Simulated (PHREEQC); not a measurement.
PHREEQC input (Pitzer model, pitzer.dat):

```
SOLUTION 1
  temp 20
  units mol/kgw
  pH 7 charge
  Cl 7.38
  Mg 3
  Fe 0.69
END
```

Output:

```
Initial solution 1.

-----------------------------Solution composition------------------------------

	Elements           Molality       Moles

	Cl                7.380e+00   7.380e+00
	Fe                6.900e-01   6.900e-01
	Mg                3.000e+00   3.000e+00

----------------------------Description of solution----------------------------

                                       pH  =   4.160      Charge balance
                                       pe  =   4.000
    Specific Conductance (µS/cm,  20°C)  = 120913
                        Density (g/cm³)  =   1.25138
                               Volume (L)  =   1.09726
                        Activity of water  =   0.629
                 Ionic strength (mol/kgw)  =   1.107e+01
                       Mass of water (kg)  =   1.000e+00
                 Total alkalinity (eq/kg)  =   5.145e-14
                       Temperature (°C)  =  20.00
                  Electrical balance (eq)  =   1.358e-09
 Percent error, 100*(Cat-|An|)/(Cat+|An|)  =   0.00
                               Iterations  =  17
                         Gamma iterations  =   6
                      Osmotic coefficient  =   2.32322
                         Density of water  =   0.99820
                                  Total H  = 1.110124e+02
                                  Total O  = 5.550622e+01

----------------------------Distribution of species----------------------------

                                                    MacInnes  MacInnes
                                MacInnes       Log       Log       Log    mole V
   Species          Molality    Activity  Molality  Activity     Gamma  cm³/mol

   H+              2.064e-06   6.912e-05    -5.685    -4.160     1.525      0.00
   OH-             4.221e-09   6.232e-11    -8.375   -10.205    -1.831     10.71
   H2O             5.551e+01   6.292e-01     1.744    -0.201     0.000     18.05
Cl            7.380e+00
   Cl-             7.380e+00   5.578e+00     0.868     0.746    -0.122     20.64
Fe            6.900e-01
   Fe+2            6.900e-01   3.498e+01    -0.161     1.544     1.705    -14.70
Mg            3.000e+00
   Mg+2            3.000e+00   3.859e+02     0.477     2.586     2.109    -15.57
   MgOH+           2.060e-06   3.499e-06    -5.686    -5.456     0.230     (0)

------------------------------Saturation indices-------------------------------

  Phase               SI** log IAP   log K(293 K,   1 atm)

  Bischofite       -1.78      2.87    4.65  MgCl2:6H2O
  Brucite          -6.88    -17.82  -10.94  Mg(OH)2
  H2O(g)           -1.83     -0.20    1.63  H2O
  MgCl2_2H2O      -11.30      3.68   14.98  MgCl2:2H2O
  MgCl2_4H2O       -3.80      3.27    7.08  MgCl2:4H2O

**For a gas, SI = log10(fugacity). Fugacity = pressure * phi / 1 atm.
  For ideal gases, phi = 1.
```

This is a speciation only: nothing precipitates in the calculation. Complexes and solids missing from the database can't appear. In brines, pH and single-ion activities rest on the MacInnes convention. Rows of some solids may be left out of the saturation table. The pe isn't typed and stays at its default of 4, so the indices of metals, sulfur and redox gases mean little.
